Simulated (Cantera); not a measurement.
Standard-state values (1 bar) from the NASA 1993 polynomials, evaluated with Cantera. Values are per mole of reaction as written; species without (g) are pure solids or liquids, kept so even where they would boil at 1 bar.

Task: Between 300 and 950 K, where is each reaction favourable under standard conditions?
- K2SO4 → 2 K(g) + 4 O(g) + S
- K2SO4 → SO2(g) + 2 K + O2(g)
- 3 K2SO4 → 6 K(g) + O3(g) + 3 SO3(g)

Result: 
- K2SO4 → 2 K(g) + 4 O(g) + S: ΔG° is 2366 kJ at 300 K and 1829 kJ at 950 K; it stays positive (K < 1). ΔH° is 2597 kJ and ΔS° 809 J/K at 950 K.
- K2SO4 → SO2(g) + 2 K + O2(g): ΔG° is 1019 kJ at 300 K and 755 kJ at 950 K; it stays positive (K < 1). ΔH° is 1117 kJ and ΔS° 381 J/K at 950 K.
- 3 K2SO4 → 6 K(g) + O3(g) + 3 SO3(g): ΔG° is 3368 kJ at 300 K and 2484 kJ at 950 K; it stays positive (K < 1). ΔH° is 3682 kJ and ΔS° 1261 J/K at 950 K.
